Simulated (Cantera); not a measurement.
Standard-state values (1 bar) from the NASA 1993 polynomials, evaluated with Cantera. Values are per mole of reaction as written; species without (g) are pure solids or liquids, kept so even where they would boil at 1 bar.

SF6(g) + Mg = MgS + 6 F(g), with ΔH° = 1351.2 kJ and ΔS° = 679.1 J/K at 300 K.

Problem. How far is the shortcut ΔG° ≈ ΔH°(300 K) − T·ΔS°(300 K) from the full temperature-dependent value at 1048, 1098, 1148, 1198, 1248, 1298, 1348, 1398, 1448, 1498, 1548 K?

Solution. 
| T (K) | shortcut (kJ) | full (kJ) | difference (kJ) | difference in log10 K | condensed phases |
|---|---|---|---|---|---|
| 1048 | 639.5 | 623.1 | 16.4 | -0.82 | Mg(l), MgS(s) |
| 1098 | 605.5 | 588.1 | 17.4 | -0.83 | Mg(l), MgS(s) |
| 1148 | 571.6 | 553.3 | 18.3 | -0.83 | Mg(l), MgS(s) |
| 1198 | 537.6 | 518.4 | 19.3 | -0.84 | Mg(l), MgS(s) |
| 1248 | 503.7 | 483.5 | 20.2 | -0.84 | Mg(l), MgS(s) |
| 1298 | 469.7 | 448.6 | 21.1 | -0.85 | Mg(l), MgS(s) |
| 1348 | 435.8 | 413.8 | 22.0 | -0.85 | Mg(l), MgS(s) |
| 1398 | 401.8 | 379.0 | 22.8 | -0.85 | Mg(l), MgS(s) |
| 1448 | 367.8 | 344.1 | 23.7 | -0.85 | Mg(l), MgS(s) |
| 1498 | 333.9 | 309.3 | 24.5 | -0.86 | Mg(l), MgS(s) |
| 1548 | 299.9 | 274.6 | 25.4 | -0.86 | Mg(l), MgS(s) |
The shortcut ignores heat capacities and the phase changes listed.
